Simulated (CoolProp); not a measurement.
A single-stage vapour-compression cycle with the fluid: evaporating at 232.15 K (dew point), condensing at 298.15 K (bubble point), superheat 2 K, subcooling 2 K, compressor efficiency 0.8, no pressure losses. The same conditions are run with several fluids, on thermodynamics alone (safety and materials aside).

Computed with CoolProp (reference Helmholtz-energy equation of state of each fluid (R134a: Tillner-Roth 1994; R227EA: Lemmon 2016; carbonyl sulfide: Lemmon 2006; R1123: Akasaka 2020; C3F8 (R218): Lemmon 2006; sulfur hexafluoride: Guder 2009)).

| fluid | cooling COP | pressure ratio | discharge temperature (K) | refrigerating effect (kJ/kg) | volumetric capacity (kJ/m³) |
|---|---|---|---|---|---|
| R134a | 2.10 | 13.7 | … | 143 | 374 |
| R227EA | 1.84 | 14.9 | 298.2 | 72.9 | 198 |
| carbonyl sulfide | 2.16 | 8.43 | 391.6 | 223 | 1090 |
| R1123 | 1.86 | 8.18 | 332.3 | 119 | … |
| C3F8 (R218) | 1.45 | 10.4 | 298.2 | 40.8 | 344 |
| sulfur hexafluoride | 1.47 | 7.21 | … | 44.1 | 1190 |

Problem. Complete the blanks.

Solution. 
- R134a, discharge temperature (K): 329.1
- R1123, volumetric capacity (kJ/m³): 1390
- sulfur hexafluoride, discharge temperature (K): 307.6

The compression ends wet for: R227EA; C3F8 (R218).
